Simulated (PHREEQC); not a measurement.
PHREEQC input (Pitzer model, pitzer.dat):

```
SOLUTION 1
  temp 25
  units mol/kgw
  pH 7 charge
  Cl 4.34
  Li 3.3
  Sr 0.52
END
```

Output (species under 1e-12 mol/kgw left out):

```
Initial solution 1.

-----------------------------Solution composition------------------------------

	Elements           Molality       Moles

	Cl                4.340e+00   4.340e+00
	Li                3.300e+00   3.300e+00
	Sr                5.200e-01   5.200e-01

----------------------------Description of solution----------------------------

                                       pH  =   6.165      Charge balance
                                       pe  =   4.000
    Specific Conductance (µS/cm,  25°C)  = 177358
                        Density (g/cm³)  =   1.12812
                               Volume (L)  =   1.08351
                        Activity of water  =   0.806
                 Ionic strength (mol/kgw)  =   4.860e+00
                       Mass of water (kg)  =   1.000e+00
                 Total alkalinity (eq/kg)  =   8.743e-17
                       Temperature (°C)  =  25.00
                  Electrical balance (eq)  =   1.628e-13
 Percent error, 100*(Cat-|An|)/(Cat+|An|)  =   0.00
                               Iterations  =   8
                         Gamma iterations  =   5
                      Osmotic coefficient  =   1.46322
                         Density of water  =   0.99704
                                  Total H  = 1.110124e+02
                                  Total O  = 5.550622e+01

----------------------------Distribution of species----------------------------

                                                    MacInnes  MacInnes
                                MacInnes       Log       Log       Log    mole V
   Species          Molality    Activity  Molality  Activity     Gamma  cm³/mol

   OH-             1.406e-07   1.192e-08    -6.852    -7.924    -1.072      3.24
   H+              1.406e-07   6.846e-07    -6.852    -6.165     0.687      0.00
   H2O             5.551e+01   8.065e-01     1.744    -0.093     0.000     18.07
Cl            4.340e+00
   Cl-             4.340e+00   2.562e+00     0.637     0.409    -0.229     19.91
Li            3.300e+00
   Li+             3.300e+00   1.341e+01     0.519     1.128     0.609      0.11
Sr            5.200e-01
   Sr+2            5.200e-01   1.043e+00    -0.284     0.018     0.302    -11.97

------------------------------Saturation indices-------------------------------

  Phase               SI** log IAP   log K(298 K,   1 atm)

  H2O(g)           -1.60     -0.09    1.50  H2O

**For a gas, SI = log10(fugacity). Fugacity = pressure * phi / 1 atm.
  For ideal gases, phi = 1.
```

This is a speciation only: nothing precipitates in the calculation. Rows of some solids may be left out of the saturation table. The pe isn't typed and stays at its default of 4, so the indices of metals, sulfur and redox gases mean little.
